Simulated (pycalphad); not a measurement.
Computed with pycalphad from the COST 507 light-alloy database (1999), at 1 atm. These are 1990s assessments: newer ones move some temperatures and phases. Amounts are mole fractions of atoms.

Task: Give the equilibrium state of Si-78.21Ti (wt.%) at 1227 °C.

Result: SI3TI5, fraction 0.886, with 75.3 Ti wt.%; bcc, fraction 0.114, with 97.6 Ti wt.%.

Task: Give the equilibrium state of Si-78.21Ti (wt.%) at 727 °C.

Result: SI3TI5, fraction 0.592, with 74.2 Ti wt.%; SITI3, fraction 0.408, with 83.6 Ti wt.%.

Database names, with the compositions (at.%) that they take in these runs: SI3TI5: Ti 63 Si 36; SITI3: Ti 75 Si 25.
